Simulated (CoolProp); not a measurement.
A single-stage vapour-compression cycle with the fluid: evaporating at 248.15 K (dew point), condensing at 276.15 K (bubble point), superheat 10 K, subcooling 8 K, compressor efficiency 0.7, no pressure losses. The same conditions are run with several fluids, on thermodynamics alone (safety and materials aside).

Computed with CoolProp (reference Helmholtz-energy equation of state of each fluid (R125: Lemmon 2005; R1336mzz(E): Akasaka 2023; hydrogen chloride: Thol 2018; isopentane: Lemmon 2006; R1233zd(E): Akasaka 2022; dimethyl ether: Wu 2011)).

```
fluid              cooling COP  pressure ratio  discharge temperature (K)  refrigerating effect (kJ/kg)  volumetric capacity (kJ/m³)
-----------------  -----------  --------------  -------------------------  ----------------------------  ---------------------------
R125                      5.73            2.64                      295.3                           134                         2260
R1336mzz(E)               5.92            3.87                      292.5                           153                          254
hydrogen chloride         5.23            2.21                      340.8                           337                         8360
isopentane                5.97            3.81                      297.2                           353                          123
R1233zd(E)                5.94            3.89                      304.1                           199                          173
dimethyl ether            5.83            2.95                      313.9                           434                          965
```
